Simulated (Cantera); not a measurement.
Standard-state values (1 bar) from the NASA 1993 polynomials, evaluated with Cantera. Values are per mole of reaction as written; species without (g) are pure solids or liquids, kept so even where they would boil at 1 bar.

2 N2(g) + 2 Cr2O3 + 3 H2(g) → 4 CrN + 3 H2O2(g)

```tsv
T (K)	ΔH° (kJ)	ΔS° (J/K)	ΔG° (kJ)	log10 K
1298	1371.8	-120.5	1528.3	-61.50
1323	1371.8	-120.6	1531.3	-60.46
1348	1371.8	-120.6	1534.3	-59.45
1373	1371.7	-120.6	1537.3	-58.49
1398	___	___	___	___
1423	___	___	___	___
1448	___	___	___	___
1473	1371.8	-120.6	1549.4	-54.94
1498	1371.8	-120.6	1552.4	-54.13
```

**Question.** Some entries are withheld; supply them.

**Answer.** 
- 1398, ΔH° (kJ): 1371.7
- 1398, ΔS° (J/K): -120.6
- 1398, ΔG° (kJ): 1540.4
- 1398, log10 K: -57.55
- 1423, ΔH° (kJ): 1371.7
- 1423, ΔS° (J/K): -120.6
- 1423, ΔG° (kJ): 1543.4
- 1423, log10 K: -56.65
- 1448, ΔH° (kJ): 1371.7
- 1448, ΔS° (J/K): -120.6
- 1448, ΔG° (kJ): 1546.4
- 1448, log10 K: -55.78
